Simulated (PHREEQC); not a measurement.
Metal-bearing waste water: speciation

Consider water at 85 °C with 0.059 mol/kgw Al2(SO4)3 and 0.034 mol/kgw Na2SO4. Closed to the air; pH follows from the charge balance.

The numbers come from PHREEQC with the ion-association model, wateq4f.dat.

Problem. Give the saturation index SI = log(IAP/K) of Mirabilite (Na2SO4:10H2O), Gibbsite (Al(OH)3), Boehmite (AlOOH), Al(OH)3(a) (Al(OH)3), before anything precipitates. Which could form?

Solution. Mirabilite -5.83; Gibbsite +1.83; Boehmite +2.02; Al(OH)3(a) -0.41. Supersaturated: Gibbsite, Boehmite. (pH 3.45.)

Away from 25 °C the constants follow the database's enthalpies or fits; those with neither stay at their 25 °C values.
